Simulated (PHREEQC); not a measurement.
A made-up water analysis in mg/L, 20 °C, pH 6.21, pe 2:

| constituent | mg/L |
|---|---|
| Na | 3800 |
| K | 316 |
| Ca | 429 |
| Mg | 125 |
| Cl | 5200 |
| S(6) as SO4 | 2620 |
| Alkalinity as HCO3 | 366 |
| N(-3) as NH4 | 103 |
| Ba | 2.75 |

Cl is adjusted to close the charge balance.
Valence states are taken as typed.

Model: ion-association model, phreeqc.dat, run in PHREEQC.

Q: The ionic strength comes out as 0.232 mol/kgw. What activity coefficients do Mg+2, NH4+, NaSO4-, MgHCO3+, Na+ get?

A: Mg+2 0.33, NH4+ 0.67, NaSO4- 0.74, MgHCO3+ 0.71, Na+ 0.74.

Precipitation was switched off in this run. The solution is supersaturated, for example in Barite, so a real one may precipitate; this is no full list.
